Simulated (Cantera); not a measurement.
Mixture: C₂H₄ : O₂ : N₂ = 1 : 1.67 : 6.27 (molar parts), equivalence ratio 1.8, at 1.00 bar, adiabatic and at constant volume. Ignition delay is the time to a rise of 400 K.

Cantera simulation using GRI-Mech 3.0 (53 species, 325 reactions); the numbers are that mechanism's predictions, not measurements. GRI-Mech 3.0 was tuned for natural gas; its chemistry of ethylene as a main component is partial and can be far from experiment. Where the delays flatten at high temperature, the 400 K rule measures the pace of heat release, not the induction time.

### Question
What does this change do: constant pressure in place of constant volume?

### Answer
```csv
quantity,before,after
delay at 1275 K,0.135 ms,0.138 ms
delay at 1425 K,38.1 µs,40.1 µs
delay at 1575 K,19.2 µs,20.6 µs
delay at 1725 K,11.8 µs,12.9 µs
delay at 1875 K,8.05 µs,8.87 µs
apparent activation energy between 1725 and 1875 K,69 kJ/mol,67 kJ/mol
```
